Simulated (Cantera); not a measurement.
Input (Python, Cantera) and output of one run.

```python
import numpy as np
import cantera as ct

gas_names = """
    C CCL CCL2 CCL3 CCL4 CH CHCL CHCL3 CH2 CH2CL2 CH3 CH3CL CH4 C2 C2CL2 C2CL4 C2CL6 C2H C2HCL
    C2H2,acetylene C2H2,vinylidene C2H3,vinyl C2H4 C2H5 C2H6 C3 C3H3,propargyl C3H4,allene C3H4,propyne
    C3H4,cyclo- C3H5,allyl C3H6,propylene C3H6,cyclo- C3H7,n-propyl C3H7,i-propyl C3H8 C4 C4H2
    C4H4,1,3-cyclo- C4H6,butadiene C4H6,2-butyne C4H6,cyclo- C4H8,1-butene C4H8,cis2-buten
    C4H8,tr2-butene C4H8,isobutene C4H8,cyclo- C4H9,n-butyl C4H9,i-butyl C4H9,s-butyl C4H9,t-butyl
    C4H10,isobutane C4H10,n-butane C5 C5H6,1,3cyclo- C5H8,cyclo- C5H10,1-pentene C5H10,cyclo-
    C5H11,pentyl C5H11,t-pentyl C5H12,n-pentane C5H12,i-pentane CH3C(CH3)2CH3 C6H2 C6H5,phenyl C6H6
    C6H10,cyclo- C6H12,1-hexene C6H12,cyclo- C6H13,n-hexyl C7H7,benzyl C7H8 C7H14,1-heptene
    C7H15,n-heptyl C7H16,n-heptane C8H8,styrene C8H10,ethylbenz C8H16,1-octene C8H17,n-octyl
    C8H18,isooctane C8H18,n-octane C9H19,n-nonyl C10H8,naphthale C10H21,n-decyl C12H9,o-bipheny
    C12H10,bipheny CL CL2 H HCL H2 Si SiC SiC2 SiC4H12 SiCL SiCL2 SiCL3 SiCL4 SiH SiHCL3 SiH2 SiH2CL2
    SiH3 SiH3CL SiH4 Si2 Si2C Si3
""".split()
cond_names = """
    C(gr) C6H6(L) C7H8(L) C8H18(L),n-octa Si(cr) Si(L) SiC(b)
""".split()


def load(file, names, dense=False):
    # The tables refer to 1 bar. Condensed volumes are neglected.
    table = {s.name: s for s in ct.Species.list_from_file(file)}
    out = []
    for n in names:
        d = dict(table[n].input_data)
        d["thermo"] = dict(d["thermo"], **{"reference-pressure": 1e5})
        if dense:
            d["equation-of-state"] = {"model": "constant-volume", "density": "1e6 g/cm^3"}
        out.append(ct.Species.from_dict(d))
    return out


gas = ct.Solution(thermo="ideal-gas", species=load("nasa_gas.yaml", gas_names))
cond = {s.name: ct.Solution(thermo="fixed-stoichiometry", species=[s], name=s.name)
        for s in load("nasa_condensed.yaml", cond_names, dense=True)}
atoms = {
    'CH3SiCl3': {'C': 1, 'H': 3, 'Si': 1, 'CL': 3},
    'HCl': {'H': 1, 'CL': 1},
    'H2': {'H': 2},
}
top_T = {'C(gr)': 4500, 'SiC(b)': 3050}  # K; cautious upper limits of use, not melting points


def equilibrate(T, P, feed):
    n = {}
    for name, mol in feed.items():
        for a, k in atoms[name].items():
            n[a] = n.get(a, 0.0) + k * mol
    gas.TPX = T, P, n
    mass = sum(n.values()) * gas.mean_molecular_weight
    gas.equilibrate("TP")
    valid = [c for c in cond.values() if c.min_temp <= T <= top_T.get(c.name, c.max_temp)]
    mix = ct.Mixture([(gas, mass / gas.mean_molecular_weight)] + [(c, 0.0) for c in valid])
    mix.T, mix.P = T, P
    mix.equilibrate("TP", solver="vcs", rtol=1e-11, max_steps=5000)
    return mix


results = []
T = 2348.15  # K
P = 110  # Pa
for m in [5.6, 9.4, 16, 27, 45, 76, 130, 210, 360, 610, 1000, 1700]:
    feed = {'CH3SiCl3': 1, 'HCl': 0.52, 'H2': m}  # mol
    mix = equilibrate(T, P, feed)
    results.append((T, P, feed, dict(zip(mix.species_names, mix.species_moles))))

top = {s: max(r[3][s] / sum(r[3][g] for g in gas_names) for r in results) for s in gas_names}
cols = sorted((s for s in top if top[s] > 1e-06), key=lambda s: -top[s])[:7]
seen = [c for c in cond_names if any(r[3].get(c, 0) > 1e-12 for r in results)]
print("log10 of partial pressures in bar; condensed amounts in mol")
print(f"{'n(H2)':>10s}" + "".join(f"{s[:9]:>10s}" for s in cols + seen))
for T, P, feed, n in results:
    ng = sum(n[g] for g in gas_names)
    print(f"{feed['H2']:10.4g}" + "".join(f"{np.log10(max(n[s] / ng * P / 1e5, 1e-99)):10.3f}" for s in cols)
          + "".join(f"{n.get(c, 0):10.4g}" for c in seen))
```

Result:

```
log10 of partial pressures in bar; condensed amounts in mol
     n(H2)        H2         H       HCL        CL        Si      SiC2     SiCL2     C(gr)
       5.6    -3.355    -3.585    -3.668    -4.044    -4.186    -4.975    -5.094    0.6969
       9.4    -3.283    -3.549    -3.786    -4.198    -4.296    -5.085    -5.512    0.6488
        16    -3.226    -3.521    -3.940    -4.380    -4.444    -5.234    -6.024    0.5795
        27    -3.188    -3.502    -4.117    -4.576    -4.618    -5.407    -6.591    0.4733
        45    -3.163    -3.489    -4.308    -4.780    -4.806    -5.596    -7.187    0.3042
        76    -3.146    -3.481    -4.516    -4.996    -5.013    -5.802    -7.825   0.01521
       130    -3.136    -3.476    -4.737    -5.222    -5.213    -6.178    -8.478         0
       210    -3.130    -3.473    -4.939    -5.427    -5.399    -6.541    -9.074         0
       360    -3.125    -3.471    -5.169    -5.659    -5.617    -6.968    -9.756         0
       610    -3.123    -3.470    -5.395    -5.886    -5.837    -7.401   -10.430         0
      1000    -3.122    -3.469    -5.608    -6.100    -6.045    -7.816   -11.067         0
      1700    -3.121    -3.468    -5.838    -6.330    -6.272    -8.268   -11.753         0
```

Equilibrium computed with Cantera from the NASA thermochemical tables; the gas is ideal and each condensed phase is pure. The feed counts by its element totals alone. The tables' values for SiCl are old estimates; treat these amounts as uncertain. Gases not in the tables: Si2H6 and higher silanes.
